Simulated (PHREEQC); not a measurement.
PHREEQC input (ion-association model, wateq4f.dat):

```
SOLUTION_MASTER_SPECIES
  An  An-  0  An  62.0  # stands for a non-complexing anion
SOLUTION_SPECIES
  An- = An-
    -log_k 0
    -gamma 3.0 0
PHASES
  Fix_H+
    H+ = H+
    -log_k 0
SOLUTION 1
  temp 25
  units mmol/kgw
  pH 7 charge
  Cl 0.0122
  Cd 0.0061
  Na 5
  An 5
END
SELECTED_OUTPUT 1
  -reset false
  -pH true
  -pe true
  -ionic_strength true
  -water true
  -totals Cd Cl Na
  -molalities Hfo_wOH Hfo_wOH2+ Hfo_wO- Hfo_sOH Hfo_sOH2+ Hfo_sO- Hfo_sOCd+ Hfo_wOCd+
  -saturation_indices Cd(OH)2 CdOHCl Halite
USER_PUNCH 1
  -headings sigma psi
  10 PUNCH EDL("sigma", "Hfo"), EDL("psi", "Hfo")
PRINT
  -reset false
USE solution 1
SURFACE 1
  Hfo_wOH 0.00047191 600 0.21
  Hfo_sOH 1.17978e-05
EQUILIBRIUM_PHASES 1
  Fix_H+ -3 HAn 10
    -force_equality true
  O2(g) -0.68 10
END
# ... the last block is repeated for the other 12 points of pH, with NaOH or the acid as the point needs
```

Selected output (columns that matter, 13 of 13 rows; pH added in front):

```
pH	mu	Cd	Na	m_Hfo_wOH	m_Hfo_wOH2+	m_Hfo_wO-	m_Hfo_sOH	m_Hfo_sOH2+	m_Hfo_sO-	si_Cd(OH)2	si_CdOHCl	si_Halite	sigma	psi
3	0.0062948	6.1e-06	0.005	8.4445e-05	0.00038704	4.2207e-07	2.1111e-06	9.6761e-06	1.0552e-08	-13.011	-10.832	-8.87	0.30348	0.21467
3.5	0.0055169	6.0999e-06	0.005	0.00015809	0.00031199	1.8351e-06	3.9522e-06	7.7997e-06	4.5877e-08	-12.003	-10.321	-8.8658	0.24346	0.20674
4	0.0052453	6.0996e-06	0.005	0.00022828	0.00023863	5.0029e-06	5.7069e-06	5.9655e-06	1.2507e-07	-11	-9.8176	-8.8642	0.18339	0.19348
4.5	0.0051381	6.0969e-06	0.005	0.00028353	0.00017803	1.0345e-05	7.0866e-06	4.4497e-06	2.5855e-07	-9.9987	-9.3162	-8.8636	0.13163	0.177
5	0.0050881	6.0771e-06	0.005	0.00032107	0.00013309	1.7744e-05	8.0116e-06	3.321e-06	4.4277e-07	-8.9995	-8.8168	-8.8633	0.090557	0.15809
5.5	0.0050602	5.9304e-06	0.005	0.00034322	0.00010232	2.6375e-05	8.4592e-06	2.5218e-06	6.5006e-07	-8.0098	-8.327	-8.8631	0.059721	0.13698
6	0.0050408	5.0304e-06	0.005	0.00035464	8.2197e-05	3.5053e-05	8.077e-06	1.872e-06	7.9833e-07	-7.0811	-7.8982	-8.863	0.037745	0.11387
6.5	0.0050229	2.5526e-06	0.005	0.00035987	6.8903e-05	4.3057e-05	6.355e-06	1.2168e-06	7.6036e-07	-6.3756	-7.6926	-8.8628	0.02286	0.089202
7	0.0050103	5.7984e-07	0.005	0.00036169	6.0643e-05	4.9417e-05	4.9384e-06	8.2802e-07	6.7474e-07	-6.0193	-7.8362	-8.8627	0.012942	0.063034
7.5	0.0050085	7.4144e-08	0.0050042	0.00036209	5.5852e-05	5.3777e-05	4.5782e-06	7.0617e-07	6.7994e-07	-5.9131	-8.23	-8.8623	0.0062238	0.035599
8	0.0050125	8.0742e-09	0.0050117	0.00036203	5.2622e-05	5.7059e-05	4.5299e-06	6.5843e-07	7.1395e-07	-5.8781	-8.695	-8.8616	0.0012244	0.0075472
8.5	0.0050178	8.6814e-10	0.0050201	0.00036172	4.9776e-05	6.0218e-05	4.5208e-06	6.221e-07	7.5261e-07	-5.853	-9.1699	-8.8609	-0.0034261	-0.020624
9	0.0050289	9.7405e-11	0.0050349	0.000361	4.6492e-05	6.4217e-05	4.5113e-06	5.8099e-07	8.0249e-07	-5.8233	-9.6402	-8.8597	-0.0090722	-0.0485
```

The oxide is taken as insoluble; below pH 4 it would dissolve.
